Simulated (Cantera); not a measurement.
A Cantera script and its output.

```python
import numpy as np
import cantera as ct

gas = ct.Solution("gri30.yaml")
gas.TPX = 1825, 110000, {'CH4': 1, 'H2O': 3.1}
inlet = ct.Reservoir(gas, clone=True)

reactor = ct.IdealGasConstPressureReactor(gas, energy="off", clone=False)
exhaust = ct.Reservoir(gas, clone=True)
tau = [0.35, 0.16, 0.07, 0.031, 0.014, 0.0061, 0.0027, 0.0012, 0.00054, 0.00024][0]
for a, b in ((inlet, reactor), (reactor, exhaust)):
    ct.MassFlowController(a, b, mdot=lambda t: reactor.mass / tau)
net = ct.ReactorNet([reactor])
show = ['CH4', 'H2O', 'CH2CO', 'C2H2', 'H', 'H2O2', 'C2H6']

rows = []
print(f"{'tau/s':>10s}{'T/K':>9s}" + "".join(f"{s:>11s}" for s in show))
for tau in [0.35, 0.16, 0.07, 0.031, 0.014, 0.0061, 0.0027, 0.0012, 0.00054, 0.00024]:
    net.initial_time = 0.0
    net.advance(30 * tau)
    before = gas.X
    net.advance(40 * tau)
    drift = np.max(np.abs(gas.X - before) / (gas.X + 1e-9))
    rows.append([gas.T, *gas[show].X, drift])
    print(f"{tau:10.3e}{gas.T:9.1f}" + "".join(f"{x:11.3e}" for x in gas[show].X))
```

It prints:

```
     tau/s      T/K        CH4        H2O      CH2CO       C2H2          H       H2O2       C2H6
 3.500e-01   1825.0  1.485e-02  3.749e-01  1.053e-05  1.041e-02  2.844e-04  1.986e-11  3.001e-06
 1.600e-01   1825.0  2.124e-02  4.090e-01  2.060e-05  1.865e-02  2.741e-04  2.510e-11  6.571e-06
 7.000e-02   1825.0  2.988e-02  4.562e-01  3.735e-05  2.977e-02  2.582e-04  3.396e-11  1.431e-05
 3.100e-02   1825.0  4.085e-02  5.094e-01  5.923e-05  4.088e-02  2.372e-04  4.652e-11  2.985e-05
 1.400e-02   1825.0  5.494e-02  5.611e-01  8.141e-05  4.886e-02  2.122e-04  6.179e-11  6.020e-05
 6.100e-03   1825.0  7.478e-02  6.089e-01  9.768e-05  5.141e-02  1.824e-04  7.892e-11  1.232e-04
 2.700e-03   1825.0  1.003e-01  6.477e-01  9.970e-05  4.706e-02  1.512e-04  9.520e-11  2.405e-04
 1.200e-03   1825.0  1.309e-01  6.798e-01  8.545e-05  3.697e-02  1.194e-04  1.108e-10  4.390e-04
 5.400e-04   1825.0  1.631e-01  7.069e-01  5.819e-05  2.397e-02  8.803e-05  1.249e-10  7.188e-04
 2.400e-04   1825.0  1.938e-01  7.295e-01  2.637e-05  1.136e-02  5.779e-05  1.321e-10  1.011e-03
```

Computed with Cantera and GRI-Mech 3.0 (53 species, 325 reactions).
